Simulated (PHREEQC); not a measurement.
Part of a PHREEQC output (ion-association model, phreeqc.dat) (species under 1e-09 mol/kgw left out):

```
Initial solution 1.

-----------------------------Solution composition------------------------------

	Elements           Molality       Moles

	C(4)              1.300e-02   1.300e-02
	K                 1.300e-02   1.300e-02

----------------------------Description of solution----------------------------

                                       pH  =   8.240      Charge balance
                                       pe  =   4.000
    Specific Conductance (µS/cm,  25°C)  = 1421
                        Density (g/cm³)  =   0.99790
                               Volume (L)  =   1.00340
                        Activity of water  =   1.000
                 Ionic strength (mol/kgw)  =   1.314e-02
                       Mass of water (kg)  =   1.000e+00
                 Total alkalinity (eq/kg)  =   1.300e-02
                       Total CO2 (mol/kg)  =   1.300e-02
                       Temperature (°C)  =  25.00
                  Electrical balance (eq)  =   2.917e-16
 Percent error, 100*(Cat-|An|)/(Cat+|An|)  =   0.00
                               Iterations  =   6
                                  Total H  = 1.110251e+02
                                  Total O  = 5.554507e+01

----------------------------Distribution of species----------------------------

                                               Log       Log       Log    mole V
   Species          Molality    Activity  Molality  Activity     Gamma  cm³/mol

   OH-             1.979e-06   1.757e-06    -5.704    -5.755    -0.052     -4.02
   H+              6.368e-09   5.759e-09    -8.196    -8.240    -0.044      0.00
   H2O             5.551e+01   9.996e-01     1.744    -0.000     0.000     18.07
C(4)          1.300e-02
   HCO3-           1.271e-02   1.136e-02    -1.896    -1.944    -0.049     24.79
   CO2             1.467e-04   1.472e-04    -3.833    -3.832     0.001     34.43
   CO3-2           1.448e-04   9.254e-05    -3.839    -4.034    -0.194     -4.95
K             1.300e-02
   K+              1.300e-02   1.155e-02    -1.886    -1.938    -0.051      9.08

------------------------------Saturation indices-------------------------------

  Phase               SI** log IAP   log K(298 K,   1 atm)

  CO2(g)           -2.36     -3.83   -1.47  CO2
  H2(g)           -24.53    -27.63   -3.10  H2
  H2O(g)           -1.50     -0.00    1.50  H2O
  O2(g)           -34.23    -37.12   -2.89  O2

**For a gas, SI = log10(fugacity). Fugacity = pressure * phi / 1 atm.
  For ideal gases, phi = 1.
```

Problem. What share of the C does its main species hold, and what mean charge does dissolved C carry?

Solution. HCO3- holds 98 % of the C; over all its species the charge per C is -1.00.

No solid was allowed to form. Species that the database lacks are ignored. Rows of some solids may be left out of the saturation table. The pe isn't typed and stays at its default of 4, so the indices of metals, sulfur and redox gases mean little.
